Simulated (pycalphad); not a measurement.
All values are pycalphad results on the COST 507 light-alloy database (1999) (1 atm), not direct measurements. The data set is of 1999 and partly superseded.

**Question.** How does the equilibrium phase assembly of Al-4.15Si-4.68C (at.%) change on cooling from 1577 °C to 227 °C?

**Answer.** 
| T (°C) | phases above | phases below |
|---|---|---|
| 986.5 | AL4C3 + liquid | AL4C3 + AL8SIC7 + liquid |
| 936.5 | AL4C3 + AL8SIC7 + liquid | AL8SIC7 + liquid |
| 635.7 | AL8SIC7 + liquid | AL8SIC7 + fcc + liquid |
| 604.5 | AL8SIC7 + fcc + liquid | AL4SIC4 + fcc + liquid |
| 577.0 | AL4SIC4 + fcc + liquid | AL4SIC4 + diamond (Si) + fcc |
| 424 ± 1 | AL4SIC4 + diamond (Si) + fcc | AL8SIC7 + diamond (Si) + fcc |
Changes were sought between steps of 75 K, so a narrower field can be missed. At the top of the range, 1577 °C, the alloy is not yet fully liquid: it holds liquid + AL4C3.

Database names, with the compositions (at.%) that they take in these runs: AL4C3: Al 57 C 43; AL8SIC7: Al 50 C 44 Si 6; AL4SIC4: Al 44 C 44 Si 11.
